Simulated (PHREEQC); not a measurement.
PHREEQC input (ion-association model, wateq4f.dat):

```
SOLUTION 1
  temp 25
  units mol/kgw
  pH 7 charge
  Cl 0.54015
  Fe(3) 0.18
  S(6) 0.13
  Na 0.26
END
```

Output:

```
Initial solution 1.

-----------------------------Solution composition------------------------------

	Elements           Molality       Moles

	Cl                5.401e-01   5.401e-01
	Fe(3)             1.800e-01   1.800e-01
	Na                2.600e-01   2.600e-01
	S(6)              1.300e-01   1.300e-01

----------------------------Description of solution----------------------------

                                       pH  =   2.208      Charge balance
                                       pe  =   4.000
                        Activity of water  =   0.984
                 Ionic strength (mol/kgw)  =   6.734e-01
                       Mass of water (kg)  =   1.000e+00
                 Total alkalinity (eq/kg)  =  -3.601e-01
                       Temperature (°C)  =  25.00
                  Electrical balance (eq)  =  -2.261e-09
 Percent error, 100*(Cat-|An|)/(Cat+|An|)  =  -0.00
                               Iterations  =  11
                                  Total H  = 1.110426e+02
                                  Total O  = 5.604122e+01

----------------------------Distribution of species----------------------------

                                               Log       Log       Log    mole V
   Species          Molality    Activity  Molality  Activity     Gamma  cm³/mol

   H+              8.206e-03   6.194e-03    -2.086    -2.208    -0.122      0.00
   OH-             2.612e-12   1.591e-12   -11.583   -11.798    -0.215     (0)
   H2O             5.551e+01   9.842e-01     1.744    -0.007     0.000     18.07
Cl            5.401e-01
   Cl-             4.599e-01   2.867e-01    -0.337    -0.543    -0.205     (0)
   FeCl+2          4.767e-02   9.231e-03    -1.322    -2.035    -0.713     (0)
   FeCl2+          1.583e-02   1.182e-02    -1.800    -1.927    -0.127     (0)
   FeCl3           2.903e-04   3.389e-04    -3.537    -3.470     0.067     (0)
Fe(3)         1.800e-01
   FeSO4+          7.881e-02   5.228e-02    -1.103    -1.282    -0.178     (0)
   FeCl+2          4.767e-02   9.231e-03    -1.322    -2.035    -0.713     (0)
   FeCl2+          1.583e-02   1.182e-02    -1.800    -1.927    -0.127     (0)
   Fe+3            1.340e-02   1.066e-03    -1.873    -2.972    -1.099     (0)
   Fe(SO4)2-       6.851e-03   5.115e-03    -2.164    -2.291    -0.127     (0)
   FeOH+2          5.648e-03   1.094e-03    -2.248    -2.961    -0.713     (0)
   Fe2(OH)2+4      3.446e-03   3.219e-05    -2.463    -4.492    -2.030     (0)
   FeHSO4+2        2.789e-03   8.671e-04    -2.555    -3.062    -0.507     (0)
   Fe3(OH)4+5      5.741e-04   3.870e-07    -3.241    -6.412    -3.171     (0)
   FeCl3           2.903e-04   3.389e-04    -3.537    -3.470     0.067     (0)
   Fe(OH)2+        8.519e-05   5.754e-05    -4.070    -4.240    -0.170     (0)
   Fe(OH)3         1.009e-09   1.178e-09    -8.996    -8.929     0.067     (0)
   Fe(OH)4-        2.527e-16   1.707e-16   -15.597   -15.768    -0.170     (0)
H(0)          4.652e-16
   H2              2.326e-16   2.716e-16   -15.633   -15.566     0.067     (0)
Na            2.600e-01
   Na+             2.540e-01   1.795e-01    -0.595    -0.746    -0.151     (0)
   NaSO4-          5.957e-03   4.023e-03    -2.225    -2.395    -0.170     (0)
O(0)          0.000e+00
   O2              0.000e+00   0.000e+00   -61.329   -61.262     0.067     (0)
S(6)          1.300e-01
   FeSO4+          7.881e-02   5.228e-02    -1.103    -1.282    -0.178     (0)
   SO4-2           2.458e-02   4.473e-03    -1.609    -2.349    -0.740     (0)
   Fe(SO4)2-       6.851e-03   5.115e-03    -2.164    -2.291    -0.127     (0)
   NaSO4-          5.957e-03   4.023e-03    -2.225    -2.395    -0.170     (0)
   HSO4-           4.163e-03   2.693e-03    -2.381    -2.570    -0.189     (0)
   FeHSO4+2        2.789e-03   8.671e-04    -2.555    -3.062    -0.507     (0)

------------------------------Saturation indices-------------------------------

  Phase               SI** log IAP   log K(298 K,   1 atm)

  Fe(OH)2.7Cl.3     5.85      2.81   -3.04  Fe(OH)2.7Cl0.3
  Fe(OH)3(a)       -1.26      3.63    4.89  Fe(OH)3
  Goethite          4.64      3.64   -1.00  FeOOH
  H2(g)           -12.42    -15.57   -3.15  H2
  H2O(g)           -1.52     -0.01    1.51  H2O
  Halite           -2.87     -1.29    1.58  NaCl
  Hematite         11.29      7.28   -4.01  Fe2O3
  Jarosite-Na       4.13     -1.15   -5.28  NaFe3(SO4)2(OH)6
  JarositeH         2.77     -2.62   -5.39  (H3O)Fe3(SO4)2(OH)6
  Maghemite         0.90      7.28    6.39  Fe2O3
  Mirabilite       -2.80     -3.91   -1.11  Na2SO4:10H2O
  O2(g)           -58.37    -61.26   -2.89  O2
  Thenardite       -3.66     -3.84   -0.18  Na2SO4

**For a gas, SI = log10(fugacity). Fugacity = pressure * phi / 1 atm.
  For ideal gases, phi = 1.
```

Precipitation was switched off in this run. The solution is supersaturated, for example in Jarosite-Na, Hematite (slow to form), so a real one may precipitate; this is no full list. Species that the database lacks are ignored. Rows of some solids may be left out of the saturation table. The pe isn't typed and stays at its default of 4, so the indices of metals, sulfur and redox gases mean little.
